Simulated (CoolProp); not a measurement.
CHF3 (R23) at 392.22 K and 2.92 MPa flows at 0.12 m/s in a round tube of 12.7 mm bore and 45 µm roughness, fully developed (64/Re and Nu = 3.66 if laminar; Colebrook and Gnielinski if turbulent). Each further row changes one setting.

The numbers come from the reference Helmholtz-energy equation of state, Penoncello 2003 in CoolProp.

| case | Reynolds number | Darcy friction factor | pressure drop (Pa/m) | heat-transfer coefficient (W/(m² K)) | mass flow (kg/h) |
|---|---|---|---|---|---|
| as stated | 5310 | 0.0406 | 1.58 | 35.6 | 3.74 |
| velocity 0.24 m/s | 10600 | 0.0355 | 5.50 | 68.9 | 7.49 |
| diameter 25.4 mm | 10600 | 0.0331 | 0.641 | 32.0 | 15.0 |

Viscosity comes from a separate model (Shan 2000). Thermal conductivity comes from a separate model (Shan 2000).
